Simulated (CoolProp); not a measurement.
A single-stage vapour-compression cycle with the fluid: evaporating at 322.15 K (dew point), condensing at 372.15 K (bubble point), superheat 0 K, subcooling 2 K, compressor efficiency 0.65, no pressure losses. The same conditions are run with several fluids, on thermodynamics alone (safety and materials aside).

The numbers come from the reference Helmholtz-energy equation of state of each fluid (R236EA: Rui 2013; methanol: de Reuck 1993; water: Wagner 2002; R123: Younglove 1994; diethyl ether: Thol 2014; R1234ze(Z): Akasaka 2019) in CoolProp.

### Question
Rank R236EA, methanol, water, R123, diethyl ether, R1234ze(Z) by cooling COP, highest first.

### Answer
methanol (3.73), water (3.46), R123 (3.29), diethyl ether (3.22), R1234ze(Z) (3.11), R236EA (2.73)

```json
[
 {"fluid": "R236EA", "pressure ratio": "3.48", "discharge temperature (K)": "372.1", "refrigerating effect (kJ/kg)": "75.6", "volumetric capacity (kJ/m³)": "2170"},
 {"fluid": "methanol", "pressure ratio": "6.43", "discharge temperature (K)": "475.2", "refrigerating effect (kJ/kg)": "990", "volumetric capacity (kJ/m³)": "657"},
 {"fluid": "water", "pressure ratio": "8.33", "discharge temperature (K)": "645.0", "refrigerating effect (kJ/kg)": "2180", "volumetric capacity (kJ/m³)": "173"},
 {"fluid": "R123", "pressure ratio": "3.73", "discharge temperature (K)": "377.5", "refrigerating effect (kJ/kg)": "109", "volumetric capacity (kJ/m³)": "1370"},
 {"fluid": "diethyl ether", "pressure ratio": "3.87", "discharge temperature (K)": "372.1", "refrigerating effect (kJ/kg)": "224", "volumetric capacity (kJ/m³)": "1090"},
 {"fluid": "R1234ze(Z)", "pressure ratio": "3.48", "discharge temperature (K)": "380.6", "refrigerating effect (kJ/kg)": "121", "volumetric capacity (kJ/m³)": "2220"}
]
```

The compression ends wet for: R236EA; diethyl ether.
